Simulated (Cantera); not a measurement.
Charge: 1 mol CH3SiCl3, 3.2 mol HCl, a varied amount of H2, equilibrated at 71.3 Torr.

Method: chemical equilibrium by Gibbs-energy minimisation in Cantera with the NASA 1993 tables (ideal gas, pure condensed phases). Candidate condensed phases: C, C6H6, C7H8, C8H18, Si, SiC; 109 gas species. The feed counts by its element totals alone. The tables' values for SiCl3 are old estimates. The numbers say what is thermodynamically allowed, not how fast it happens.

Q: What condenses at these points (T in K, n(H2) in mol): (2350, 1300); (1700, 470); (2050, 920); (1800, 550); (2000, 1100)?

A: 
| T (K) | n(H2) in mol | condensed phases | Si condensed (%) |
|---|---|---|---|
| 2350 | 1300 | gas only | 0.0 |
| 1700 | 470 | SiC | 98.3 |
| 2050 | 920 | SiC | 76.2 |
| 1800 | 550 | SiC | 97.6 |
| 2000 | 1100 | SiC | 83.7 |
